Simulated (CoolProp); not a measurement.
A single-stage vapour-compression cycle with the fluid: evaporating at 196.15 K (dew point), condensing at 246.15 K (bubble point), superheat 8 K, subcooling 8 K, compressor efficiency 0.7, no pressure losses. The same conditions are run with several fluids, on thermodynamics alone (safety and materials aside).

Values from CoolProp's reference Helmholtz-energy equation of state of each fluid (hydrogen sulfide: Lemmon 2006; ethylene: Smukala 2000; nitrous oxide: Lemmon 2006; R22: Kamei 1995; carbonyl sulfide: Lemmon 2006; CHF3 (R23): Penoncello 2003).

Q: Rank hydrogen sulfide, ethylene, nitrous oxide, R22, carbonyl sulfide, CHF3 (R23) by cooling COP, highest first.

A: R22 (2.29), carbonyl sulfide (2.24), CHF3 (R23) (2.19), hydrogen sulfide (2.17), nitrous oxide (2.15), ethylene (2.09)

| fluid | pressure ratio | discharge temperature (K) | refrigerating effect (kJ/kg) | volumetric capacity (kJ/m³) |
|---|---|---|---|---|
| hydrogen sulfide | 10.6 | 429.1 | 489 | 397 |
| ethylene | 5.42 | 327.9 | 338 | 2340 |
| nitrous oxide | 7.55 | 368.1 | 292 | 1510 |
| R22 | 14.5 | 355.1 | 214 | 141 |
| carbonyl sulfide | 11.0 | 389.3 | 281 | 242 |
| CHF3 (R23) | 8.30 | 333.6 | 186 | 1070 |
